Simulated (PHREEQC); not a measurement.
0.02 mol of Quartz (SiO2) reacts with 1 kg of water holding 0.3 mmol/kgw NaCl at 25 °C by the database's rate law, with 3.4 m² per mol, salt factor 1.4. Oxygen is held at 0.21 atm. CO2 is held at log p = -0.5 (atm). Nothing may precipitate in this run.

Base run: PHREEQC, ion-association model, phreeqc.dat. Each further column changes one thing. The table gives dissolved Si (mol/kgw).

| time (s) | base | surface area ten times larger | temperature from 25 to 40 °C |
|---|---|---|---|
| 4.38e7 | 8.45e-8 | 8.42e-7 | 4.81e-7 |
| 1.31e8 | 2.53e-7 | 2.51e-6 | 1.44e-6 |
| 1.75e8 | 3.38e-7 | 3.33e-6 | 1.91e-6 |
| 2.62e8 | 5.06e-7 | 4.95e-6 | 2.86e-6 |
| 3.50e8 | 6.74e-7 | 6.55e-6 | 3.81e-6 |
| 3.94e8 | 7.59e-7 | 7.34e-6 | 4.28e-6 |
| 4.81e8 | 9.26e-7 | 8.90e-6 | 5.21e-6 |
| 5.69e8 | 1.09e-6 | 1.04e-5 | 6.14e-6 |
| 6.12e8 | 1.18e-6 | 1.12e-5 | 6.61e-6 |
| 7.00e8 | 1.34e-6 | 1.27e-5 | 7.53e-6 |

 At this temperature some constants are extrapolated from 25 °C, and those without enthalpy data are left unchanged.
